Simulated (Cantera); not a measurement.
Input: 1 mol CCl₄, 0.034 mol H₂, held at 1098 K and 1.10 mbar.

Method: chemical equilibrium by Gibbs-energy minimisation in Cantera with the NASA 1993 tables (ideal gas, pure condensed phases). Candidate condensed phases: C, C₆H₆, C₇H₈, C₈H₁₈; 91 gas species. The numbers say what is thermodynamically allowed, not how fast it happens.

Base state: Cl₂ 0.924, Cl 0.0429, HCl 0.0327 (mole fractions); condensed: C(graphite).

Question: What changes in the equilibrium state with this change: CCl₄ replaced by CHF₃?

Answer: 
```
species           before  after
----------------  ------  -----
HF                     0  0.689
CF₄                    0  0.311
Cl₂                0.924      0
Cl                0.0429      0
HCl               0.0327      0
C(graphite), mol   1.000  0.517
```
Gases not in the tables: C₂F₆ and larger saturated fluorocarbons.

Question: What changes in the equilibrium state with this change: temperature from 1098 K to 1400 K?

Answer: 
```csv
species,before,after
Cl,0.0429,0.556
Cl₂,0.924,0.420
HCl,0.0327,0.0241
"C(graphite), mol",1.000,1.000
```

Question: What changes in the equilibrium state with this change: temperature from 1098 K to 2350 K?

Answer: 
```json
[
 {"species": "Cl", "before": "0.0429", "after": "0.983"},
 {"species": "HCl", "before": "0.0327", "after": "0.0154"},
 {"species": "H", "before": "<1e-9", "after": "0.00158"},
 {"species": "Cl₂", "before": "0.924", "after": "0.000199"},
 {"species": "C₃", "before": "<1e-9", "after": "3.75e-5"},
 {"species": "H₂", "before": "<1e-9", "after": "1.77e-5"},
 {"species": "C(graphite), mol", "before": "1.000", "after": "0.999"}
]
```
